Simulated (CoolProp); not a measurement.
The fluid at 522.79 K and 1.28 MPa (liquid) is heated at constant pressure to 587.8 K. The same conditions are run with several fluids, on thermodynamics alone (safety and materials aside).

Values from CoolProp's reference Helmholtz-energy equation of state of each fluid (n-dodecane: Lemmon 2004; n-nonane: Lemmon 2006; dodecamethylpentasiloxane (MD3M): Thol 2019; n-undecane: Aleksandrov 2011; decamethylcyclopentasiloxane (D5): Thol 2019).

Problem. Rank n-dodecane, n-nonane, dodecamethylpentasiloxane (MD3M), n-undecane, decamethylcyclopentasiloxane (D5) by heat (kJ/kg), highest first.

Solution. n-nonane (376), n-undecane (213), n-dodecane (211), dodecamethylpentasiloxane (MD3M) (148), decamethylcyclopentasiloxane (D5) (140)

```csv
fluid,final phase,final density (kg/m³)
n-dodecane,liquid,488
n-nonane,gas,45.0
dodecamethylpentasiloxane (MD3M),liquid,540
n-undecane,liquid,464
decamethylcyclopentasiloxane (D5),liquid,578
```
